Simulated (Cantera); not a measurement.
Charge: 1 mol Si, 1.1 mol CO2, 820 mol H2.

Equilibrium computed with Cantera from the NASA thermochemical tables; the gas is ideal and each condensed phase is pure. Candidate condensed phases: C, C6H6, C7H8, C8H18, H2O, Si, SiC, SiO2; 123 gas species. Mutual solubility and eutectic melting of coexisting phases are not modelled. The tables hold silica as quartz up to 1696 K and as liquid above; real silica turns to tridymite and cristobalite and melts near 1996 K. Rates play no part.

Question: What condenses at these points (T in °C, P in Pa): (650, 42); (1050, 42); (850, 320); (950, 18000); (850, 130000); (750, 42); (1850, 42); (1150, 2400)?

Answer: 
| T (°C) | P in Pa | condensed phases | Si condensed (%) |
|---|---|---|---|
| 650 | 42 | C + SiO2 | 100.0 |
| 1050 | 42 | SiO2 | 9.1 |
| 850 | 320 | SiC + SiO2 | 99.9 |
| 950 | 18000 | SiO2 | 100.0 |
| 850 | 130000 | SiO2 | 100.0 |
| 750 | 42 | C + SiC + SiO2 | 100.0 |
| 1850 | 42 | gas only | 0.0 |
| 1150 | 2400 | SiO2 | 9.6 |
